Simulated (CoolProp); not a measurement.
A simple Rankine cycle with R1234ze(E): condensing at 326.15 K, boiler at 3.09 MPa, turbine inlet 414.2 K, turbine efficiency 0.75, pump efficiency 0.7, no recuperator. Each further row changes one setting.

Model: reference Helmholtz-energy equation of state, Thol 2016, in CoolProp.

```json
[
 {"case": "as stated", "thermal efficiency (%)": "7.3", "net work (kJ/kg)": "15.7", "heat in (kJ/kg)": "215", "turbine exit temperature (K)": "378.0", "volume ratio over the turbine": "3.13"},
 {"case": "condensing temperature 318.15 K", "thermal efficiency (%)": "8.5", "net work (kJ/kg)": "?", "heat in (kJ/kg)": "227", "turbine exit temperature (K)": "372.3", "volume ratio over the turbine": "?"},
 {"case": "boiler pressure 2.16 MPa", "thermal efficiency (%)": "5.2", "net work (kJ/kg)": "11.7", "heat in (kJ/kg)": "227", "turbine exit temperature (K)": "392.6", "volume ratio over the turbine": "2.07"},
 {"case": "turbine efficiency 0.65", "thermal efficiency (%)": "6.2", "net work (kJ/kg)": "?", "heat in (kJ/kg)": "215", "turbine exit temperature (K)": "380.2", "volume ratio over the turbine": "3.16"}
]
```

### Question
What belongs in the gaps?

### Answer

- condensing temperature 318.15 K, net work (kJ/kg): 19.2
- condensing temperature 318.15 K, volume ratio over the turbine: 3.86
- turbine efficiency 0.65, net work (kJ/kg): 13.3
